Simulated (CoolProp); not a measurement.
The fluid at 293.15 K and 0.0128 MPa expands adiabatically to 0.000961 MPa with isentropic efficiency 0.7. The same conditions are run with several fluids, on thermodynamics alone (safety and materials aside).

The numbers come from the reference Helmholtz-energy equation of state of each fluid (R245ca: Zhou 2016; R1123: Akasaka 2020; vinyl chloride: Thol 2022; R1234yf: Lemmon 2022) in CoolProp.

```tsv
fluid	work (kJ/kg)	final temperature (K)	final density (kg/m³)
R245ca	(withheld)	(withheld)	0.0603
R1123	(withheld)	234.3	0.0405
vinyl chloride	56.9	219.4	0.0329
R1234yf	(withheld)	251.7	0.0524
```

**Question.** Some entries are withheld; supply them.

**Answer.** 
- R245ca, work (kJ/kg): 29.9
- R245ca, final temperature (K): 257.2
- R1123, work (kJ/kg): 45.6
- R1234yf, work (kJ/kg): 34.6
